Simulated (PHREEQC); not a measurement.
Part of a PHREEQC output (ion-association model, wateq4f.dat) (species under 1e-09 mol/kgw left out):

```
Initial solution 1.

-----------------------------Solution composition------------------------------

	Elements           Molality       Moles

	F                 1.260e-02   1.260e-02
	N(-3)             1.500e-03   1.500e-03
	Na                5.400e-03   5.400e-03
	Si                7.500e-04   7.500e-04

----------------------------Description of solution----------------------------

                                       pH  =   3.524      Charge balance
                                       pe  =   4.000
                        Activity of water  =   1.000
                 Ionic strength (mol/kgw)  =   7.958e-03
                       Mass of water (kg)  =   1.000e+00
                 Total alkalinity (eq/kg)  =  -5.700e-03
                       Temperature (°C)  =  25.00
                  Electrical balance (eq)  =  -2.390e-12
 Percent error, 100*(Cat-|An|)/(Cat+|An|)  =  -0.00
                               Iterations  =  17
                                  Total H  = 1.110212e+02
                                  Total O  = 5.550623e+01

----------------------------Distribution of species----------------------------

                                               Log       Log       Log    mole V
   Species          Molality    Activity  Molality  Activity     Gamma  cm³/mol

   H+              3.249e-04   2.991e-04    -3.488    -3.524    -0.036      0.00
   H2O             5.551e+01   9.997e-01     1.744    -0.000     0.000     18.07
F             1.260e-02
   F-              5.665e-03   5.151e-03    -2.247    -2.288    -0.041     (0)
   HF              2.306e-03   2.310e-03    -2.637    -2.636     0.001     (0)
   SiF6-2          7.477e-04   5.188e-04    -3.126    -3.285    -0.159     (0)
   HF2-            5.022e-05   4.567e-05    -4.299    -4.340    -0.041     (0)
   NaF             1.453e-05   1.455e-05    -4.838    -4.837     0.001     (0)
   H2F2            1.389e-05   1.391e-05    -4.857    -4.857     0.001     (0)
N(-3)         1.500e-03
   NH4+            1.500e-03   1.366e-03    -2.824    -2.864    -0.041     (0)
   NH3             2.603e-09   2.603e-09    -8.584    -8.584     0.000     (0)
Na            5.400e-03
   Na+             5.385e-03   4.910e-03    -2.269    -2.309    -0.040     (0)
   NaF             1.453e-05   1.455e-05    -4.838    -4.837     0.001     (0)
Si            7.500e-04
   SiF6-2          7.477e-04   5.188e-04    -3.126    -3.285    -0.159     (0)
   H4SiO4          2.286e-06   2.291e-06    -5.641    -5.640     0.001     (0)

------------------------------Saturation indices-------------------------------

  Phase               SI** log IAP   log K(298 K,   1 atm)

  Chalcedony       -2.09     -5.64   -3.55  SiO2
  Cristobalite     -2.05     -5.64   -3.59  SiO2
  H2(g)           -15.05    -18.20   -3.15  H2
  H2O(g)           -1.51     -0.00    1.51  H2O
  NH3(g)          -10.35     -8.58    1.77  NH3
  O2(g)           -53.09    -55.98   -2.89  O2
  Quartz           -1.66     -5.64   -3.98  SiO2
  Silicagel        -2.62     -5.64   -3.02  SiO2
  SiO2(a)          -2.93     -5.64   -2.71  SiO2

**For a gas, SI = log10(fugacity). Fugacity = pressure * phi / 1 atm.
  For ideal gases, phi = 1.
```

**Question.** What share of the F does its main species hold, and what mean charge does dissolved F carry?

**Answer.** F- holds 45 % of the F; over all its species the charge per F is -0.57.

This is a speciation only: nothing precipitates in the calculation. SiF6-2 is the database's only silicon fluoride. Rows of some solids may be left out of the saturation table. The pe isn't typed and stays at its default of 4, so the indices of metals, sulfur and redox gases mean little.
